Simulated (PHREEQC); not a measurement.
H2SO4 is added in steps, without added water, to 1 kg of water holding 1.1 mol KOH, 0.00042 mol Na2SiO3 and 0.0097 mol (CH3)4NCl, at 10 °C. Oxygen alone is held at its pressure in air (log pO2 = -0.68). The system is closed to CO2. The run lets SiO2(a), Halite, Mirabilite precipitate or redissolve, and no other solid.

Base run: PHREEQC, ion-association model, wateq4f.dat. Each further column changes one thing. The table gives H4SiO4 (mol/kgw).

```
H2SO4 added (mol)      base  KOH from 1.1 to 0.99 mol/kgw  (CH3)4NCl from 0.0097 to 0.00485 mol/kgw  (CH3)4NCl left out  no solid may form
-----------------  --------  ----------------------------  ----------------------------------------  ------------------  -----------------
0                  5.74e-10                      7.31e-10                                  5.74e-10            5.75e-10           5.74e-10
0.04833            6.88e-10                      8.94e-10                                  6.89e-10            6.90e-10           6.88e-10
0.09667            8.40e-10                       1.12e-9                                  8.41e-10            8.42e-10           8.40e-10
0.145               1.05e-9                       1.44e-9                                   1.05e-9             1.05e-9            1.05e-9
0.1692              1.18e-9                       1.65e-9                                   1.18e-9             1.18e-9            1.18e-9
0.2175              1.53e-9                       2.24e-9                                   1.54e-9             1.54e-9            1.53e-9
0.2658              2.07e-9                       3.21e-9                                   2.07e-9             2.08e-9            2.07e-9
0.3142              2.95e-9                       5.00e-9                                   2.95e-9             2.96e-9            2.95e-9
0.3625              4.53e-9                       8.81e-9                                   4.53e-9             4.54e-9            4.53e-9
0.4108              7.82e-9                       1.96e-8                                   7.83e-9             7.84e-9            7.82e-9
0.435               1.10e-8                       3.46e-8                                   1.10e-8             1.10e-8            1.10e-8
0.4833              2.82e-8                       3.64e-7                                   2.82e-8             2.83e-8            2.82e-8
0.5317              1.98e-7                      0.000413                                   1.98e-7             1.98e-7            1.98e-7
0.58               0.000412                      0.000413                                  0.000412            0.000412           0.000412
```

The ionic strength passes 0.7 mol/kgw, the rough limit of the ion-association models, in part of: base; KOH from 1.1 to 0.99 mol/kgw; (CH3)4NCl from 0.0097 to 0.00485 mol/kgw; (CH3)4NCl left out; no solid may form. (CH3)4N+ isn't in the database: it is added as a free cation with an ion size of 4 Å. Away from 25 °C the constants follow the database's enthalpies or fits; those with neither stay at their 25 °C values. Solids allowed in the column '(CH3)4NCl left out': SiO2(a), Mirabilite.
